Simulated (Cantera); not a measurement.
Standard-state values (1 bar) from the NASA 1993 polynomials, evaluated with Cantera. Values are per mole of reaction as written; species without (g) are pure solids or liquids, kept so even where they would boil at 1 bar. TiC, TiO: taken at fixed stoichiometry.

TiO + Ti₃O₅ = 2 Ti₂O₃

```
T (K)  ΔH° (kJ)  ΔS° (J/K)  ΔG° (kJ)  log10 K            condensed phases
-----  --------  ---------  --------  -------  --------------------------
300         [?]        [?]       [?]      [?]  TiO(s), Ti₃O₅(s), Ti₂O₃(s)
1050        [?]        [?]       [?]      [?]  TiO(s), Ti₃O₅(s), Ti₂O₃(s)
1200      -29.1       -3.5     -24.9     1.08  TiO(s), Ti₃O₅(s), Ti₂O₃(s)
1350      -31.6       -5.5     -24.2     0.94  TiO(s), Ti₃O₅(s), Ti₂O₃(s)
1500      -31.2       -5.2     -23.4     0.82  TiO(s), Ti₃O₅(s), Ti₂O₃(s)
1650        [?]        [?]       [?]      [?]  TiO(s), Ti₃O₅(s), Ti₂O₃(s)
1800      -34.0       -6.9     -21.7     0.63  TiO(s), Ti₃O₅(s), Ti₂O₃(s)
1950      -37.4       -8.7     -20.5     0.55  TiO(s), Ti₃O₅(s), Ti₂O₃(s)
2100     -254.8     -115.0     -13.3     0.33  TiO(l), Ti₃O₅(l), Ti₂O₃(s)
2250        [?]        [?]       [?]      [?]  TiO(l), Ti₃O₅(l), Ti₂O₃(l)
```

Problem. Some entries are withheld; supply them.

Solution. 
- 300, ΔH° (kJ): -39.8
- 300, ΔS° (J/K): -9.1
- 300, ΔG° (kJ): -37.1
- 300, log10 K: 6.45
- 1050, ΔH° (kJ): -31.8
- 1050, ΔS° (J/K): -6.0
- 1050, ΔG° (kJ): -25.6
- 1050, log10 K: 1.27
- 1650, ΔH° (kJ): -32.0
- 1650, ΔS° (J/K): -5.7
- 1650, ΔG° (kJ): -22.6
- 1650, log10 K: 0.72
- 2250, ΔH° (kJ): -48.9
- 2250, ΔS° (J/K): -17.6
- 2250, ΔG° (kJ): -9.3
- 2250, log10 K: 0.22
